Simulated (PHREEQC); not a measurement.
Part of a PHREEQC output (ion-association model, wateq4f.dat) (species under 1e-09 mol/kgw left out):

```
Initial solution 1.

-----------------------------Solution composition------------------------------

	Elements           Molality       Moles

	C(4)              1.000e-02   1.000e-02
	Cl                6.500e-05   6.500e-05
	K                 1.007e-02   1.007e-02
	Na                2.200e-02   2.200e-02
	P                 1.100e-02   1.100e-02

----------------------------Description of solution----------------------------

                                       pH  =   8.586      Charge balance
                                       pe  =   4.000
                        Activity of water  =   0.999
                 Ionic strength (mol/kgw)  =   4.233e-02
                       Mass of water (kg)  =   1.000e+00
                 Total alkalinity (eq/kg)  =   2.100e-02
                       Total CO2 (mol/kg)  =   1.000e-02
                       Temperature (°C)  =  20.00
                  Electrical balance (eq)  =  -4.098e-14
 Percent error, 100*(Cat-|An|)/(Cat+|An|)  =  -0.00
                               Iterations  =   8
                                  Total H  = 1.110333e+02
                                  Total O  = 5.558017e+01

----------------------------Distribution of species----------------------------

                                               Log       Log       Log    mole V
   Species          Molality    Activity  Molality  Activity     Gamma  cm³/mol

   OH-             3.174e-06   2.614e-06    -5.498    -5.583    -0.084     (0)
   H+              3.012e-09   2.595e-09    -8.521    -8.586    -0.065      0.00
   H2O             5.551e+01   9.991e-01     1.744    -0.000     0.000     18.05
C(4)          1.000e-02
   HCO3-           9.566e-03   8.025e-03    -2.019    -2.096    -0.076     (0)
   CO3-2           2.630e-04   1.303e-04    -3.580    -3.885    -0.305     (0)
   NaHCO3          8.076e-05   8.155e-05    -4.093    -4.089     0.004     (0)
   CO2             4.972e-05   5.021e-05    -4.303    -4.299     0.004     (0)
   NaCO3-          4.043e-05   3.392e-05    -4.393    -4.470    -0.076     (0)
Cl            6.500e-05
   Cl-             6.500e-05   5.362e-05    -4.187    -4.271    -0.084     (0)
K             1.007e-02
   K+              9.968e-03   8.223e-03    -2.001    -2.085    -0.084     (0)
   KHPO4-          9.729e-05   8.162e-05    -4.012    -4.088    -0.076     (0)
Na            2.200e-02
   Na+             2.167e-02   1.807e-02    -1.664    -1.743    -0.079     (0)
   NaHPO4-         2.138e-04   1.794e-04    -3.670    -3.746    -0.076     (0)
   NaHCO3          8.076e-05   8.155e-05    -4.093    -4.089     0.004     (0)
   NaCO3-          4.043e-05   3.392e-05    -4.393    -4.470    -0.076     (0)
P             1.100e-02
   HPO4-2          1.042e-02   5.090e-03    -1.982    -2.293    -0.311     (0)
   H2PO4-          2.609e-04   2.189e-04    -3.584    -3.660    -0.076     (0)
   NaHPO4-         2.138e-04   1.794e-04    -3.670    -3.746    -0.076     (0)
   KHPO4-          9.729e-05   8.162e-05    -4.012    -4.088    -0.076     (0)
   PO4-3           4.008e-06   7.990e-07    -5.397    -6.097    -0.700     (0)

------------------------------Saturation indices-------------------------------

  Phase               SI** log IAP   log K(293 K,   1 atm)

  CO2(g)           -2.89     -4.30   -1.41  CO2
  H2(g)           -25.17    -28.30   -3.13  H2
  H2O(g)           -1.64     -0.00    1.64  H2O
  Halite           -7.58     -6.01    1.57  NaCl
  Nahcolite        -3.24     -3.84   -0.59  NaHCO3
  Natron           -5.87     -7.38   -1.51  Na2CO3:10H2O
  O2(g)           -34.57    -37.42   -2.85  O2
  Thermonatrite    -7.53     -7.37    0.16  Na2CO3:H2O
  Trona           -10.64    -11.21   -0.57  NaHCO3:Na2CO3:2H2O

**For a gas, SI = log10(fugacity). Fugacity = pressure * phi / 1 atm.
  For ideal gases, phi = 1.
```

What share of the P does its main species hold, and what mean charge does dissolved P carry?

HPO4-2 holds 95 % of the P; over all its species the charge per P is -1.95.

No solid was allowed to form. Complexes and solids missing from the database can't appear. H3PO4, which wateq4f.dat lacks, is added to it with the constant of phreeqc.dat. Rows of some solids may be left out of the saturation table. The pe isn't typed and stays at its default of 4, so the indices of metals, sulfur and redox gases mean little.
